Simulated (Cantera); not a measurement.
What does this Cantera script print?

```python
import numpy as np
import cantera as ct

gas_names = """
    C CCL CCL2 CCL3 CCL4 CH CHCL CHCL3 CH2 CH2CL2 CH3 CH3CL CH4 C2 C2CL2 C2CL4 C2CL6 C2H C2HCL
    C2H2,acetylene C2H2,vinylidene C2H3,vinyl C2H4 C2H5 C2H6 C3 C3H3,propargyl C3H4,allene C3H4,propyne
    C3H4,cyclo- C3H5,allyl C3H6,propylene C3H6,cyclo- C3H7,n-propyl C3H7,i-propyl C3H8 C4 C4H2
    C4H4,1,3-cyclo- C4H6,butadiene C4H6,2-butyne C4H6,cyclo- C4H8,1-butene C4H8,cis2-buten
    C4H8,tr2-butene C4H8,isobutene C4H8,cyclo- C4H9,n-butyl C4H9,i-butyl C4H9,s-butyl C4H9,t-butyl
    C4H10,isobutane C4H10,n-butane C5 C5H6,1,3cyclo- C5H8,cyclo- C5H10,1-pentene C5H10,cyclo-
    C5H11,pentyl C5H11,t-pentyl C5H12,n-pentane C5H12,i-pentane CH3C(CH3)2CH3 C6H2 C6H5,phenyl C6H6
    C6H10,cyclo- C6H12,1-hexene C6H12,cyclo- C6H13,n-hexyl C7H7,benzyl C7H8 C7H14,1-heptene
    C7H15,n-heptyl C7H16,n-heptane C8H8,styrene C8H10,ethylbenz C8H16,1-octene C8H17,n-octyl
    C8H18,isooctane C8H18,n-octane C9H19,n-nonyl C10H8,naphthale C10H21,n-decyl C12H9,o-bipheny
    C12H10,bipheny CL CL2 H HCL H2
""".split()
cond_names = """
    C(gr) C6H6(L) C7H8(L) C8H18(L),n-octa
""".split()


def load(file, names, dense=False):
    # The tables refer to 1 bar. Condensed volumes are neglected.
    table = {s.name: s for s in ct.Species.list_from_file(file)}
    out = []
    for n in names:
        d = dict(table[n].input_data)
        d["thermo"] = dict(d["thermo"], **{"reference-pressure": 1e5})
        if dense:
            d["equation-of-state"] = {"model": "constant-volume", "density": "1e6 g/cm^3"}
        out.append(ct.Species.from_dict(d))
    return out


gas = ct.Solution(thermo="ideal-gas", species=load("nasa_gas.yaml", gas_names))
cond = {s.name: ct.Solution(thermo="fixed-stoichiometry", species=[s], name=s.name)
        for s in load("nasa_condensed.yaml", cond_names, dense=True)}
atoms = {
    'CH3Cl': {'C': 1, 'H': 3, 'CL': 1},
    'HCl': {'H': 1, 'CL': 1},
    'H2': {'H': 2},
}
top_T = {'C(gr)': 4500}  # K; cautious upper limits of use, not melting points


def equilibrate(T, P, feed):
    n = {}
    for name, mol in feed.items():
        for a, k in atoms[name].items():
            n[a] = n.get(a, 0.0) + k * mol
    gas.TPX = T, P, n
    mass = sum(n.values()) * gas.mean_molecular_weight
    gas.equilibrate("TP")
    valid = [c for c in cond.values() if c.min_temp <= T <= top_T.get(c.name, c.max_temp)]
    mix = ct.Mixture([(gas, mass / gas.mean_molecular_weight)] + [(c, 0.0) for c in valid])
    mix.T, mix.P = T, P
    mix.equilibrate("TP", solver="vcs", rtol=1e-11, max_steps=5000)
    return mix


results = []
feed = {'CH3Cl': 1, 'HCl': 2.3, 'H2': 3.6}  # mol
T = 1850  # K
P = 4.4  # Pa
mix = equilibrate(T, P, feed)
results.append((T, P, feed, dict(zip(mix.species_names, mix.species_moles))))
x = sorted(zip(gas.X, gas.species_names), reverse=True)
print(f"T = {T:g} K  P = {P:g} Pa  gas = {mix.phase_moles(0):.4g} mol")
print("   x: " + "  ".join(f"{s} {v:.3e}" for v, s in x if v > 1e-05))
print("   condensed (mol): " + ("  ".join(f"{mix.phase(i).name} {mix.phase_moles(i):.4g}"
      for i in range(1, mix.n_phases) if mix.phase_moles(i) > 1e-12) or "none"))
```

Output:

```
T = 1850 K  P = 4.4 Pa  gas = 8.275 mol
   x: H2 5.413e-01  HCL 3.679e-01  H 5.975e-02  CL 3.086e-02  C2H2,acetylene 1.416e-04
   condensed (mol): C(gr) 0.9976
```

Equilibrium computed with Cantera from the NASA thermochemical tables; the gas is ideal and each condensed phase is pure.
